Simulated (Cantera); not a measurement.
Cantera with NASA thermochemical tables; ideal gases at 1 bar, condensed phases pure. Values are per mole of reaction as written; species without (g) are pure solids or liquids, kept so even where they would boil at 1 bar. VN, VO: taken at fixed stoichiometry.

Between 300 and 1600 K, where is each reaction favourable under standard conditions?
- V2O3 + 2 H2O(g) ⇌ 2 H2(g) + V2O5
- 6 NO(g) + 4 VN ⇌ 2 V2O3 + 5 N2(g)
- 2 V2O3 + VN ⇌ NO(g) + 5 VO


- V2O3 + 2 H2O(g) ⇌ 2 H2(g) + V2O5: ΔG° is 177 kJ at 300 K and 208 kJ at 1600 K; it stays positive (K < 1). ΔH° is 245 kJ and ΔS° 23 J/K at 1600 K.
- 6 NO(g) + 4 VN ⇌ 2 V2O3 + 5 N2(g): ΔG° is -2039 kJ at 300 K and -1737 kJ at 1600 K; it stays negative (K > 1). ΔH° is -2084 kJ and ΔS° -217 J/K at 1600 K.
- 2 V2O3 + VN ⇌ NO(g) + 5 VO: ΔG° is 535 kJ at 300 K and 310 kJ at 1600 K; it stays positive (K < 1). ΔH° is 594 kJ and ΔS° 178 J/K at 1600 K.
